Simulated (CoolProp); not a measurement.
R1234yf at 274.1 K and 0.165 MPa is throttled through a valve to 0.0206 MPa with no heat exchange. Each further row changes one setting.

Model: reference Helmholtz-energy equation of state, Lemmon 2022, in CoolProp.

```csv
case,temperature change (K),final density (kg/m³)
as stated,-3.6,1.05
outlet pressure 0.00618 MPa,-3.9,0.314
outlet pressure 0.0268 MPa,-3.4,1.37
```
